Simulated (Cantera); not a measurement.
Input: 1 mol Si, 0.11 mol NH3, a varied amount of CO, at 1252 °C and 2000 Pa.

Method: chemical equilibrium by Gibbs-energy minimisation in Cantera with the NASA 1993 tables (ideal gas, pure condensed phases). Candidate condensed phases: C, C6H6, C7H8, C8H18, H2O, Si, SiC, SiO2, Si2N2O, Si3N4; 151 gas species. Mutual solubility and eutectic melting of coexisting phases are not modelled. The tables hold silica as quartz up to 1696 K and as liquid above; real silica turns to tridymite and cristobalite and melts near 1996 K. Rates play no part.

x: gas mole fraction; n: condensed amount in mol.

| n(CO) (mol) | x CO | x H2 | x N2 | x SiO | x H | n SiC(s) | n SiO2(β-quartz) | n Si2N2O(s) |
|---|---|---|---|---|---|---|---|---|
| 2.6 | 0.914 | 0.0761 | 0.00568 | 0.00444 | 4.62e-5 | 0.621 | 0.284 | 0.0427 |
| 3.2 | 0.930 | 0.0595 | 0.00578 | 0.00441 | 4.08e-5 | 0.624 | 0.286 | 0.0390 |
| 3.8 | 0.941 | 0.0489 | 0.00585 | 0.00440 | 3.70e-5 | 0.626 | 0.288 | 0.0353 |
| 4.6 | 0.950 | … | 0.00591 | 0.00438 | … | 0.630 | 0.291 | … |
| 5.6 | 0.958 | 0.0318 | 0.00595 | 0.00437 | 2.98e-5 | 0.635 | 0.294 | 0.0241 |
| 6.8 | 0.964 | 0.0258 | 0.00599 | 0.00436 | 2.69e-5 | 0.641 | 0.298 | 0.0167 |
| 8.3 | 0.969 | … | 0.00602 | 0.00435 | … | 0.648 | 0.303 | … |
| 10 | 0.973 | 0.0172 | 0.00572 | 0.00435 | 2.19e-5 | 0.653 | 0.305 | 0 |
| 12 | 0.977 | 0.0142 | 0.00473 | 0.00434 | 1.99e-5 | 0.650 | 0.300 | 0 |

**Question.** Complete the blanks.

**Answer.** 
- 4.6, x H2: 0.0395
- 4.6, x H: 3.32e-5
- 4.6, n Si2N2O(s): 0.0303
- 8.3, x H2: 0.0209
- 8.3, x H: 2.42e-5
- 8.3, n Si2N2O(s): 0.00740
